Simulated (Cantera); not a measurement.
# Reactions in the system C-O-Ti

Cantera with NASA thermochemical tables; ideal gases at 1 bar, condensed phases pure. Values are per mole of reaction as written; species without (g) are pure solids or liquids, kept so even where they would boil at 1 bar. TiC, TiO: taken at fixed stoichiometry.

3 TiC + 4 O₃(g) = 3 TiO₂ + 3 CO₂(g)

```json
[
 {"T (K)": "300", "ΔH° (kJ)": "-4029.7", "ΔS° (J/K)": "-236.3", "ΔG° (kJ)": "-3958.8", "log10 K": "689.27"},
 {"T (K)": "1223", "ΔH° (kJ)": "-4019.4", "ΔS° (J/K)": "-220.1", "ΔG° (kJ)": "-3750.2", "log10 K": "160.17"},
 {"T (K)": "1298", "ΔH° (kJ)": "-4018.2", "ΔS° (J/K)": "-219.1", "ΔG° (kJ)": "-3733.8", "log10 K": "150.25"},
 {"T (K)": "1373", "ΔH° (kJ)": "-4017.1", "ΔS° (J/K)": "-218.3", "ΔG° (kJ)": "-3717.4", "log10 K": "141.42"},
 {"T (K)": "1448", "ΔH° (kJ)": "-4016.2", "ΔS° (J/K)": "-217.7", "ΔG° (kJ)": "-3701.0", "log10 K": "133.51"},
 {"T (K)": "1523", "ΔH° (kJ)": "-4015.6", "ΔS° (J/K)": "-217.2", "ΔG° (kJ)": "-3684.7", "log10 K": "126.37"},
 {"T (K)": "1598", "ΔH° (kJ)": "-4015.3", "ΔS° (J/K)": "-217.1", "ΔG° (kJ)": "-3668.4", "log10 K": "119.91"},
 {"T (K)": "1673", "ΔH° (kJ)": "-4015.4", "ΔS° (J/K)": "-217.1", "ΔG° (kJ)": "-3652.1", "log10 K": "114.03"},
 {"T (K)": "1748", "ΔH° (kJ)": "-4015.9", "ΔS° (J/K)": "-217.4", "ΔG° (kJ)": "-3635.8", "log10 K": "108.65"}
]
```

O(g) + Ti = TiO

```tsv
T (K)	ΔH° (kJ)	ΔS° (J/K)	ΔG° (kJ)	log10 K	condensed phases
300	-791.9	-157.0	-744.7	129.67	Ti(α), TiO(s)
1223	-793.6	-159.2	-598.9	25.58	Ti(β), TiO(s)
1298	-788.4	-155.1	-587.1	23.62	Ti(β), TiO(s)
1373	-787.3	-154.3	-575.5	21.89	Ti(β), TiO(s)
1448	-786.2	-153.5	-563.9	20.34	Ti(β), TiO(s)
1523	-785.2	-152.8	-552.4	18.95	Ti(β), TiO(s)
1598	-784.1	-152.1	-541.0	17.68	Ti(β), TiO(s)
1673	-783.0	-151.4	-529.6	16.54	Ti(β), TiO(s)
1748	-781.8	-150.8	-518.3	15.49	Ti(β), TiO(s)
```

3 TiC + 11 O(g) = 3 CO₂(g) + Ti₃O₅

| T (K) | ΔH° (kJ) | ΔS° (J/K) | ΔG° (kJ) | log10 K |
|---|---|---|---|---|
| 300 | -5828.5 | -1074.0 | -5506.2 | 958.70 |
| 1223 | -5843.2 | -1098.3 | -4500.0 | 192.19 |
| 1298 | -5842.9 | -1098.1 | -4417.6 | 177.77 |
| 1373 | -5842.3 | -1097.6 | -4335.3 | 164.93 |
| 1448 | -5841.5 | -1097.0 | -4253.0 | 153.42 |
| 1523 | -5840.4 | -1096.3 | -4170.8 | 143.04 |
| 1598 | -5839.0 | -1095.4 | -4088.6 | 133.64 |
| 1673 | -5837.4 | -1094.4 | -4006.4 | 125.09 |
| 1748 | -5835.6 | -1093.4 | -3924.4 | 117.27 |
